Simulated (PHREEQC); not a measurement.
Part of a PHREEQC output (ion-association model, wateq4f.dat) (species under 1e-09 mol/kgw left out):

```
Initial solution 1.

-----------------------------Solution composition------------------------------

	Elements           Molality       Moles

	As(5)             3.000e-05   3.000e-05
	Cl                5.200e-05   5.200e-05
	Cu(2)             6.200e-02   6.200e-02
	Na                5.200e-05   5.200e-05
	S(6)              6.200e-02   6.200e-02

----------------------------Description of solution----------------------------

                                       pH  =   4.525      Charge balance
                                       pe  =   4.000
                        Activity of water  =   0.998
                 Ionic strength (mol/kgw)  =   1.358e-01
                       Mass of water (kg)  =   1.000e+00
                 Total alkalinity (eq/kg)  =  -3.000e-05
                       Temperature (°C)  =  25.00
                  Electrical balance (eq)  =   2.579e-11
 Percent error, 100*(Cat-|An|)/(Cat+|An|)  =   0.00
                               Iterations  =  11
                                  Total H  = 1.110126e+02
                                  Total O  = 5.575439e+01

----------------------------Distribution of species----------------------------

                                               Log       Log       Log    mole V
   Species          Molality    Activity  Molality  Activity     Gamma  cm³/mol

   H+              3.672e-05   2.985e-05    -4.435    -4.525    -0.090      0.00
   H2O             5.551e+01   9.984e-01     1.744    -0.001     0.000     18.07
As(5)         3.000e-05
   H2AsO4-         2.971e-05   2.272e-05    -4.527    -4.644    -0.117     (0)
   HAsO4-2         1.541e-07   5.266e-08    -6.812    -7.279    -0.466     (0)
   H3AsO4          1.312e-07   1.353e-07    -6.882    -6.869     0.014     (0)
Cl            5.200e-05
   Cl-             5.033e-05   3.731e-05    -4.298    -4.428    -0.130     (0)
   CuCl+           1.672e-06   1.249e-06    -5.777    -5.903    -0.127     (0)
Cu(2)         6.200e-02
   Cu+2            3.391e-02   1.244e-02    -1.470    -1.905    -0.435     (0)
   CuSO4           2.804e-02   2.893e-02    -1.552    -1.539     0.014     (0)
   Cu2(OH)2+2      2.216e-05   7.574e-06    -4.654    -5.121    -0.466     (0)
   CuOH+           5.569e-06   4.160e-06    -5.254    -5.381    -0.127     (0)
   CuCl+           1.672e-06   1.249e-06    -5.777    -5.903    -0.127     (0)
   Cu(OH)2         2.818e-07   2.907e-07    -6.550    -6.537     0.014     (0)
Na            5.200e-05
   Na+             4.921e-05   3.764e-05    -4.308    -4.424    -0.116     (0)
   NaSO4-          2.792e-06   2.149e-06    -5.554    -5.668    -0.114     (0)
S(6)          6.200e-02
   SO4-2           3.391e-02   1.139e-02    -1.470    -1.943    -0.474     (0)
   CuSO4           2.804e-02   2.893e-02    -1.552    -1.539     0.014     (0)
   HSO4-           4.375e-05   3.306e-05    -4.359    -4.481    -0.122     (0)
   NaSO4-          2.792e-06   2.149e-06    -5.554    -5.668    -0.114     (0)

------------------------------Saturation indices-------------------------------

  Phase               SI** log IAP   log K(298 K,   1 atm)

  Antlerite         2.15     10.44    8.29  Cu3(OH)4SO4
  As2O5(cr)       -21.96    -13.74    8.23  As2O5
  Atacamite        -2.01      5.33    7.34  Cu2(OH)3Cl
  Brochantite       2.24     17.58   15.34  Cu4(OH)6SO4
  Chalcanthite     -1.21     -3.85   -2.64  CuSO4:5H2O
  Cu(OH)2          -1.50      7.14    8.64  Cu(OH)2
  Cu3(AsO4)2:6w     0.60    -34.53  -35.12  Cu3(AsO4)2:6H2O
  CuOCuSO4         -8.23      3.30   11.53  CuO:CuSO4
  CuSO4            -6.86     -3.85    3.01  CuSO4
  H2(g)           -17.05    -20.20   -3.15  H2
  H2O(g)           -1.51     -0.00    1.51  H2O
  Halite          -10.43     -8.85    1.58  NaCl
  Langite           0.79     17.58   16.79  Cu4(OH)6SO4:H2O
  Melanothallite  -14.49    -10.76    3.73  CuCl2
  Mirabilite       -9.69    -10.80   -1.11  Na2SO4:10H2O
  O2(g)           -49.09    -51.98   -2.89  O2
  Tenorite         -0.48      7.14    7.62  CuO
  Thenardite      -10.61    -10.79   -0.18  Na2SO4

**For a gas, SI = log10(fugacity). Fugacity = pressure * phi / 1 atm.
  For ideal gases, phi = 1.
```

Problem. What share of the Cu does its main species hold, and what mean charge does dissolved Cu carry?

Solution. Cu+2 holds 55 % of the Cu; over all its species the charge per Cu is 1.09.

Precipitation was switched off in this run. The solution is supersaturated, for example in Antlerite, Brochantite, so a real one may precipitate; this is no full list. Species that the database lacks are ignored. The database has no arsenate complexes of Cu. Rows of some solids may be left out of the saturation table. The pe isn't typed and stays at its default of 4, so the indices of metals, sulfur and redox gases mean little.
